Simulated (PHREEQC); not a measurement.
PHREEQC input (ion-association model, wateq4f.dat):

```
SOLUTION_SPECIES
  PO4-3 + 3H+ = H3PO4  # constants of phreeqc.dat
    -log_k 21.721
    -delta_h -10.1 kJ
SOLUTION 1
  temp 14
  units mol/kgw
  pH 7 charge
  P 0.01
  Na 0.0114
  Si 2.2e-07
END
```

Output (species under 1e-12 mol/kgw left out):

```
Initial solution 1.

-----------------------------Solution composition------------------------------

	Elements           Molality       Moles

	Na                1.140e-02   1.140e-02
	P                 1.000e-02   1.000e-02
	Si                2.200e-07   2.200e-07

----------------------------Description of solution----------------------------

                                       pH  =   6.297      Charge balance
                                       pe  =   4.000
                        Activity of water  =   1.000
                 Ionic strength (mol/kgw)  =   1.276e-02
                       Mass of water (kg)  =   1.000e+00
                 Total alkalinity (eq/kg)  =   1.400e-03
                       Temperature (°C)  =  14.00
                  Electrical balance (eq)  =  -7.733e-16
 Percent error, 100*(Cat-|An|)/(Cat+|An|)  =  -0.00
                               Iterations  =   7
                                  Total H  = 1.110310e+02
                                  Total O  = 5.554622e+01

----------------------------Distribution of species----------------------------

                                               Log       Log       Log    mole V
   Species          Molality    Activity  Molality  Activity     Gamma  cm³/mol

   H+              5.568e-07   5.049e-07    -6.254    -6.297    -0.042      0.00
   OH-             9.203e-09   8.200e-09    -8.036    -8.086    -0.050     (0)
   H2O             5.551e+01   9.996e-01     1.744    -0.000     0.000     18.03
Na            1.140e-02
   Na+             1.138e-02   1.018e-02    -1.944    -1.992    -0.048     (0)
   NaHPO4-         1.969e-05   1.766e-05    -4.706    -4.753    -0.047     (0)
P             1.000e-02
   H2PO4-          8.598e-03   7.713e-03    -2.066    -2.113    -0.047     (0)
   HPO4-2          1.381e-03   8.897e-04    -2.860    -3.051    -0.191     (0)
   NaHPO4-         1.969e-05   1.766e-05    -4.706    -4.753    -0.047     (0)
   H3PO4           4.989e-07   5.004e-07    -6.302    -6.301     0.001     (0)
   PO4-3           1.701e-09   6.322e-10    -8.769    -9.199    -0.430     (0)
Si            2.200e-07
   H4SiO4          2.200e-07   2.206e-07    -6.658    -6.656     0.001     (0)
   H3SiO4-         4.782e-11   4.269e-11   -10.320   -10.370    -0.049     (0)

------------------------------Saturation indices-------------------------------

  Phase               SI** log IAP   log K(287 K,   1 atm)

  Chalcedony       -2.97     -6.66   -3.68  SiO2
  Cristobalite     -2.91     -6.66   -3.74  SiO2
  H2(g)           -20.59    -23.69   -3.10  H2
  H2O(g)           -1.81     -0.00    1.81  H2O
  O2(g)           -45.87    -48.68   -2.80  O2
  Quartz           -2.51     -6.66   -4.15  SiO2
  Silicagel        -3.51     -6.66   -3.14  SiO2
  SiO2(a)          -3.85     -6.66   -2.81  SiO2

**For a gas, SI = log10(fugacity). Fugacity = pressure * phi / 1 atm.
  For ideal gases, phi = 1.
```

No solid was allowed to form. H3PO4, which wateq4f.dat lacks, is added to it with the constant of phreeqc.dat. At this temperature some constants are extrapolated from 25 °C, and those without enthalpy data are left unchanged. Rows of some solids may be left out of the saturation table. The pe isn't typed and stays at its default of 4, so the indices of metals, sulfur and redox gases mean little. Solids whose constants lack an enthalpy keep their 25 °C log K in the table.
